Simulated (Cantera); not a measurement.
Feed: 1 mol C2H5OH, 0.68 mol H2O, 7.3 mol N2, held at 1025 °C and 0.133 bar.

Method: chemical equilibrium by Gibbs-energy minimisation in Cantera with the NASA 1993 tables (ideal gas, pure condensed phases). Candidate condensed phases: C, C6H6, C7H8, C8H18, H2O; 136 gas species. Kinetics and transport are ignored.

Base state: N2 0.577, H2 0.290, CO 0.133, CH4 8.96e-5, HCN 8.31e-5, H2O 4.77e-5, CO2 1.24e-5 (mole fractions); condensed: C(graphite).

Q: What changes in the equilibrium state with this change: temperature from 1025 °C to 2425 °C?

A: 
| species | before | after |
|---|---|---|
| N2 | 0.577 | 0.544 |
| H2 | 0.290 | 0.231 |
| CO | 0.133 | 0.128 |
| H | 1.58e-6 | 0.0742 |
| HCN | 8.31e-5 | 0.0186 |
| CN | <1e-9 | 0.000448 |
| C2H | <1e-9 | 4.05e-5 |
| C2N2 | <1e-9 | 2.80e-5 |
| C2H2 (acetylene) | 1.62e-7 | 0.00119 |
| C(graphite), mol | 0.319 | 0 |

Q: What changes in the equilibrium state with this change: H2O from 0.68 to 4.1 mol?

A: 
```csv
species,before,after
N2,0.577,0.445
H2,0.290,0.274
H2O,4.77e-5,0.159
CO,0.133,0.0917
CO2,1.24e-5,0.0303
HCN,8.31e-5,1.39e-8
CH4,8.96e-5,1.57e-8
"C(graphite), mol",0.319,0
```

Q: What changes in the equilibrium state with this change: H2O from 0.68 to 1.7 mol?

A: 
```json
[
 {"species": "N2", "before": "0.577", "after": "0.521"},
 {"species": "H2", "before": "0.290", "after": "0.296"},
 {"species": "CO", "before": "0.133", "after": "0.133"},
 {"species": "H2O", "before": "4.77e-5", "after": "0.0398"},
 {"species": "CO2", "before": "1.24e-5", "after": "0.0102"},
 {"species": "HCN", "before": "8.31e-5", "after": "9.75e-8"},
 {"species": "CH4", "before": "8.96e-5", "after": "1.14e-7"},
 {"species": "C(graphite), mol", "before": "0.319", "after": "0"}
]
```
